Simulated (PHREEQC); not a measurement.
Part of a PHREEQC output (ion-association model, wateq4f.dat) (species under 1e-09 mol/kgw left out):

```
Initial solution 1.

-----------------------------Solution composition------------------------------

	Elements           Molality       Moles

	Cl                6.700e-04   6.700e-04
	K                 2.400e-02   2.400e-02
	P                 2.400e-02   2.400e-02

----------------------------Description of solution----------------------------

                                       pH  =   3.779      Charge balance
                                       pe  =   4.000
                        Activity of water  =   0.999
                 Ionic strength (mol/kgw)  =   2.420e-02
                       Mass of water (kg)  =   1.000e+00
                 Total alkalinity (eq/kg)  =  -6.700e-04
                       Temperature (°C)  =  25.00
                  Electrical balance (eq)  =   2.772e-14
 Percent error, 100*(Cat-|An|)/(Cat+|An|)  =   0.00
                               Iterations  =  10
                                  Total H  = 1.110611e+02
                                  Total O  = 5.560222e+01

----------------------------Distribution of species----------------------------

                                               Log       Log       Log    mole V
   Species          Molality    Activity  Molality  Activity     Gamma  cm³/mol

   H+              1.884e-04   1.663e-04    -3.725    -3.779    -0.054      0.00
   H2O             5.551e+01   9.992e-01     1.744    -0.000     0.000     18.07
Cl            6.700e-04
   Cl-             6.700e-04   5.743e-04    -3.174    -3.241    -0.067     (0)
K             2.400e-02
   K+              2.400e-02   2.057e-02    -1.620    -1.687    -0.067     (0)
   KHPO4-          3.519e-07   3.049e-07    -6.454    -6.516    -0.062     (0)
P             2.400e-02
   H2PO4-          2.349e-02   2.036e-02    -1.629    -1.691    -0.062     (0)
   H3PO4           4.955e-04   4.983e-04    -3.305    -3.303     0.002     (0)
   HPO4-2          1.361e-05   7.602e-06    -4.866    -5.119    -0.253     (0)
   KHPO4-          3.519e-07   3.049e-07    -6.454    -6.516    -0.062     (0)

------------------------------Saturation indices-------------------------------

  Phase               SI** log IAP   log K(298 K,   1 atm)

  H2(g)           -15.56    -18.71   -3.15  H2
  H2O(g)           -1.51     -0.00    1.51  H2O
  O2(g)           -52.07    -54.96   -2.89  O2

**For a gas, SI = log10(fugacity). Fugacity = pressure * phi / 1 atm.
  For ideal gases, phi = 1.
```

Problem. What share of the P does its main species hold, and what mean charge does dissolved P carry?

Solution. H2PO4- holds 98 % of the P; over all its species the charge per P is -0.98.

This is a speciation only: nothing precipitates in the calculation. Species that the database lacks are ignored. H3PO4, which wateq4f.dat lacks, is added to it with the constant of phreeqc.dat. Rows of some solids may be left out of the saturation table. The pe isn't typed and stays at its default of 4, so the indices of metals, sulfur and redox gases mean little.
